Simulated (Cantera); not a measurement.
A Cantera script and what it prints.

```python
import numpy as np
import cantera as ct

gas_names = """
    C CF CF2 CF3 CF4 CH CHF3 CH2 CH2F2 CH3 CH3F CH4 C2 C2F2 C2F4 C2H C2HF C2H2,acetylene C2H2,vinylidene
    C2H3,vinyl C2H4 C2H5 C2H6 C3 C3H3,propargyl C3H4,allene C3H4,propyne C3H4,cyclo- C3H5,allyl
    C3H6,propylene C3H6,cyclo- C3H7,n-propyl C3H7,i-propyl C3H8 C4 C4H2 C4H4,1,3-cyclo- C4H6,butadiene
    C4H6,2-butyne C4H6,cyclo- C4H8,1-butene C4H8,cis2-buten C4H8,tr2-butene C4H8,isobutene C4H8,cyclo-
    C4H9,n-butyl C4H9,i-butyl C4H9,s-butyl C4H9,t-butyl C4H10,isobutane C4H10,n-butane C5 C5H6,1,3cyclo-
    C5H8,cyclo- C5H10,1-pentene C5H10,cyclo- C5H11,pentyl C5H11,t-pentyl C5H12,n-pentane C5H12,i-pentane
    CH3C(CH3)2CH3 C6H2 C6H5,phenyl C6H6 C6H10,cyclo- C6H12,1-hexene C6H12,cyclo- C6H13,n-hexyl
    C7H7,benzyl C7H8 C7H14,1-heptene C7H15,n-heptyl C7H16,n-heptane C8H8,styrene C8H10,ethylbenz
    C8H16,1-octene C8H17,n-octyl C8H18,isooctane C8H18,n-octane C9H19,n-nonyl C10H8,naphthale
    C10H21,n-decyl C12H9,o-bipheny C12H10,bipheny F F2 H HF H2 H2F2 H3F3 H4F4 H5F5 H6F6 H7F7
""".split()
cond_names = """
    C(gr) C6H6(L) C7H8(L) C8H18(L),n-octa
""".split()


def load(file, names, dense=False):
    # The tables refer to 1 bar. Condensed volumes are neglected.
    table = {s.name: s for s in ct.Species.list_from_file(file)}
    out = []
    for n in names:
        d = dict(table[n].input_data)
        d["thermo"] = dict(d["thermo"], **{"reference-pressure": 1e5})
        if dense:
            d["equation-of-state"] = {"model": "constant-volume", "density": "1e6 g/cm^3"}
        out.append(ct.Species.from_dict(d))
    return out


gas = ct.Solution(thermo="ideal-gas", species=load("nasa_gas.yaml", gas_names))
cond = {s.name: ct.Solution(thermo="fixed-stoichiometry", species=[s], name=s.name)
        for s in load("nasa_condensed.yaml", cond_names, dense=True)}
atoms = {
    'CH2F2': {'C': 1, 'H': 2, 'F': 2},
    'H2': {'H': 2},
}
top_T = {'C(gr)': 4500}  # K; cautious upper limits of use, not melting points


def equilibrate(T, P, feed):
    n = {}
    for name, mol in feed.items():
        for a, k in atoms[name].items():
            n[a] = n.get(a, 0.0) + k * mol
    gas.TPX = T, P, n
    mass = sum(n.values()) * gas.mean_molecular_weight
    gas.equilibrate("TP")
    valid = [c for c in cond.values() if c.min_temp <= T <= top_T.get(c.name, c.max_temp)]
    mix = ct.Mixture([(gas, mass / gas.mean_molecular_weight)] + [(c, 0.0) for c in valid])
    mix.T, mix.P = T, P
    mix.equilibrate("TP", solver="vcs", rtol=1e-11, max_steps=5000)
    return mix


results = []
feed = {'CH2F2': 1, 'H2': 0.2}  # mol
T = 3100  # K
P = 41000  # Pa
mix = equilibrate(T, P, feed)
results.append((T, P, feed, dict(zip(mix.species_names, mix.species_moles))))
print(gas.report(threshold=1e-06))
for i in range(1, mix.n_phases):
    print(f"{mix.phase(i).name:16s} {mix.phase_moles(i):12.5e} mol")
```

It prints:

```
       temperature   3100 K
          pressure   41000 Pa
           density   0.028272 kg/m^3
  mean mol. weight   17.773 kg/kmol
   phase of matter   gas

                          1 kg             1 kmol
                     ---------------   ---------------
          enthalpy       -6.8895e+06       -1.2245e+08  J
   internal energy       -8.3397e+06       -1.4822e+08  J
           entropy             14143        2.5136e+05  J/K
    Gibbs function       -5.0732e+07       -9.0168e+08  J
 heat capacity c_p            1996.1             35478  J/K
 heat capacity c_v            1528.3             27163  J/K

                      mass frac. Y      mole frac. X     chem. pot. / RT
                     ---------------   ---------------   ---------------
                 C        0.00020971        0.00031032           -3.7807
                CF           0.00231          0.001324           -29.113
               CF2         0.0003797        0.00013495           -54.445
                CH         1.248e-05        1.7038e-05           -16.205
               CH2        4.5939e-06        5.8208e-06            -28.63
               CH3         1.405e-06        1.6608e-06           -41.055
                C2        0.00029856        0.00022089           -7.5614
               C2H         0.0017016         0.0012083           -19.986
              C2HF        0.00014929        6.0265e-05           -45.318
    C2H2,acetylene         0.0060494         0.0041292           -32.411
   C2H2,vinylidene        2.3831e-05        1.6267e-05           -32.411
                C3          0.004322         0.0021318           -11.342
                C4        2.5693e-05        9.5048e-06           -15.123
              C4H2        0.00039986        0.00014196           -39.972
                C5        0.00017674        5.2307e-05           -18.904
              C6H2        2.1637e-05        5.1909e-06           -47.534
                 F          0.010012         0.0093667           -25.332
                 H         0.0042161          0.074338           -12.425
                HF           0.96399           0.85639           -37.757
                H2         0.0056871          0.050138           -24.849
              H2F2        3.4577e-06        1.5359e-06           -75.513
     [  +74 minor]        1.6847e-06        7.7264e-07

C(gr)             9.53057e-01 mol
```

Cantera equilibrium calculation (NASA polynomials, part measured and part estimated; ideal gas, pure solids and liquids).
